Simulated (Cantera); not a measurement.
**Adiabatic ignition**

An adiabatic, constant-pressure homogeneous reactor starts with C₂H₄ : O₂ : N₂ = 1 : 1.88 : 7.05 (molar parts), at 1450 K and 1730 Torr.

Detailed kinetics in Cantera: GRI-Mech 3.0 (53 species, 325 reactions). GRI-Mech 3.0 was tuned for natural gas; its chemistry of ethylene as a main component is partial and can be far from experiment.

| t (s) | T (K) | x C₂H₄ | x O₂ | x CO₂ | x CH₄ | x C₂H₂ | x H₂O | x CH₂O |
|---|---|---|---|---|---|---|---|---|
| 7.00e-6 | 1450 | 0.101 | 0.189 | 1.24e-10 | 4.52e-8 | 4.31e-6 | 6.21e-7 | 5.87e-7 |
| 2.83e-5 | 2784 | <1e-12 | 0.00249 | 0.0348 | <1e-12 | <1e-12 | 0.0992 | 5.80e-9 |
| 0.000114 | 2873 | <1e-12 | 0.00148 | 0.0357 | <1e-12 | <1e-12 | 0.105 | 7.31e-9 |
| 0.000461 | 2883 | <1e-12 | 0.00124 | 0.0355 | 1.19e-12 | <1e-12 | 0.105 | 7.80e-9 |
| 0.00186 | 2880 | <1e-12 | 0.00119 | 0.0353 | 1.22e-12 | <1e-12 | 0.105 | 7.85e-9 |
| 0.00752 | 2880 | <1e-12 | 0.00119 | 0.0353 | 1.22e-12 | <1e-12 | 0.105 | 7.85e-9 |
| 0.0304 | 2880 | <1e-12 | 0.00119 | 0.0353 | 1.22e-12 | <1e-12 | 0.105 | 7.85e-9 |
| 0.123 | 2880 | <1e-12 | 0.00119 | 0.0353 | 1.22e-12 | <1e-12 | 0.105 | 7.85e-9 |
| 0.495 | 2880 | <1e-12 | 0.00119 | 0.0353 | 1.22e-12 | <1e-12 | 0.105 | 7.85e-9 |
| 2.00 | 2880 | <1e-12 | 0.00119 | 0.0353 | 1.22e-12 | <1e-12 | 0.105 | 7.85e-9 |
x: mole fraction; the columns are a selection and need not sum to one.

* **time of steepest temperature rise**: 20.2 µs
* **temperature at 2.00 s**: 2880 K
* **equilibrium temperature**: 2880 K
* **x(C₂H₄) at 2.00 s**: <1e-12 (gas-phase equilibrium <1e-12)
* **x(O₂) at 2.00 s**: 0.00119 (gas-phase equilibrium 0.00119)
* **x(CO₂) at 2.00 s**: 0.0353 (gas-phase equilibrium 0.0353)
